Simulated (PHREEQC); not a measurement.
Part of a PHREEQC output (ion-association model, wateq4f.dat) (species under 1e-09 mol/kgw left out):

```
Initial solution 1.

-----------------------------Solution composition------------------------------

	Elements           Molality       Moles

	As(3)             3.900e-03   3.900e-03
	Ca                2.400e-03   2.400e-03
	Cl                4.800e-03   4.800e-03
	N(-3)             1.100e-03   1.100e-03

----------------------------Description of solution----------------------------

                                       pH  =   8.592      Charge balance
                                       pe  =   4.000
                        Activity of water  =   1.000
                 Ionic strength (mol/kgw)  =   8.114e-03
                       Mass of water (kg)  =   1.000e+00
                 Total alkalinity (eq/kg)  =   1.100e-03
                       Temperature (°C)  =  25.00
                  Electrical balance (eq)  =  -7.123e-18
 Percent error, 100*(Cat-|An|)/(Cat+|An|)  =  -0.00
                               Iterations  =   8
                                  Total H  = 1.110274e+02
                                  Total O  = 5.551792e+01

----------------------------Distribution of species----------------------------

                                               Log       Log       Log    mole V
   Species          Molality    Activity  Molality  Activity     Gamma  cm³/mol

   OH-             4.303e-06   3.910e-06    -5.366    -5.408    -0.042     (0)
   H+              2.783e-09   2.560e-09    -8.556    -8.592    -0.036      0.00
   H2O             5.551e+01   9.998e-01     1.744    -0.000     0.000     18.07
As(3)         3.900e-03
   H3AsO3          2.990e-03   2.995e-03    -2.524    -2.524     0.001     (0)
   H2AsO3-         9.102e-04   8.284e-04    -3.041    -3.082    -0.041     (0)
Ca            2.400e-03
   Ca+2            2.400e-03   1.665e-03    -2.620    -2.779    -0.159     (0)
   CaOH+           1.181e-07   1.079e-07    -6.928    -6.967    -0.039     (0)
Cl            4.800e-03
   Cl-             4.800e-03   4.362e-03    -2.319    -2.360    -0.042     (0)
N(-3)         1.100e-03
   NH4+            9.147e-04   8.325e-04    -3.039    -3.080    -0.041     (0)
   NH3             1.853e-04   1.853e-04    -3.732    -3.732     0.000     (0)

------------------------------Saturation indices-------------------------------

  Phase               SI** log IAP   log K(298 K,   1 atm)

  Arsenolite       -3.67     -5.05   -1.38  As2O3
  As_native       -27.77    -40.30  -12.53  As
  Claudetite       -3.71     -5.05   -1.34  As2O3
  H2(g)           -25.18    -28.33   -3.15  H2
  H2O(g)           -1.51     -0.00    1.51  H2O
  NH3(g)           -5.50     -3.73    1.77  NH3
  O2(g)           -32.82    -35.71   -2.89  O2
  Portlandite      -8.40     14.40   22.80  Ca(OH)2

**For a gas, SI = log10(fugacity). Fugacity = pressure * phi / 1 atm.
  For ideal gases, phi = 1.
```

Question: What share of the As does its main species hold, and what mean charge does dissolved As carry?

Answer: H3AsO3 holds 77 % of the As; over all its species the charge per As is -0.23.

No solid was allowed to form. Complexes and solids missing from the database can't appear. Rows of some solids may be left out of the saturation table. The pe isn't typed and stays at its default of 4, so the indices of metals, sulfur and redox gases mean little.
